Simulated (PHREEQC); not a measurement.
Buffer: speciation

A solution holds 0.01 mol/kgw KHCO3, 0.011 mol/kgw Na2HPO4 and 6.5e-05 mol/kgw KCl, at 20 °C. Closed to the air; pH follows from the charge balance.

The numbers come from PHREEQC with the ion-association model, wateq4f.dat.

Each row changes one thing in this solution. Precipitation was switched off in this run.

```csv
case,pH,ionic strength (mol/kgw),HCO3- (mol/kgw),CO3-2 (mol/kgw),CO2 (mol/kgw)
as made,8.59,0.0423,0.00957,0.000263,4.97e-5
KHCO3 from 0.01 to 0.002 mol/kgw,8.91,0.0345,0.00186,0.000104,4.64e-6
diluted 100-fold with water,8.61,0.000428,9.76e-5,1.78e-6,5.68e-7
Na2HPO4 left out,8.29,0.0102,0.00978,0.000108,0.000110
temperature from 20 to 35 °C,8.47,0.0423,0.00951,0.000268,5.48e-5
temperature from 20 to 5 °C,8.72,0.0424,0.00961,0.000239,4.96e-5
KCl replaced by NiCl2 at the same molality,8.53,0.0422,0.00951,0.000229,5.65e-5
```

H3PO4, which wateq4f.dat lacks, is added to it with the constant of phreeqc.dat. In wateq4f.dat the enthalpy of Ni(OH)2 has the wrong sign, so its saturation index can't be trusted away from 25 °C. Away from 25 °C the constants follow the database's enthalpies or fits; those with neither stay at their 25 °C values. The database has no phosphate complexes of Ni. The database's nickel carbonate constants are estimates that later reviews lower a good deal.
